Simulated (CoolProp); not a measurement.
Acetone at 298.15 K and 0.0217 MPa is throttled through a valve to 0.00829 MPa with no heat exchange. Each further row changes one setting.

Model: reference Helmholtz-energy equation of state, Lemmon 2006, in CoolProp. It is a short technical equation, of lower accuracy than the large ones.

```csv
case,temperature change (K),final density (kg/m³)
as stated,[?],[?]
outlet pressure 0.00249 MPa,[?],[?]
outlet pressure 0.0108 MPa,[?],[?]
```

Problem. What belongs in the gaps?

Solution. 
- as stated, temperature change (K): -1.9
- as stated, final density (kg/m³): 0.197
- outlet pressure 0.00249 MPa, temperature change (K): -2.8
- outlet pressure 0.00249 MPa, final density (kg/m³): 0.0590
- outlet pressure 0.0108 MPa, temperature change (K): -1.6
- outlet pressure 0.0108 MPa, final density (kg/m³): 0.257
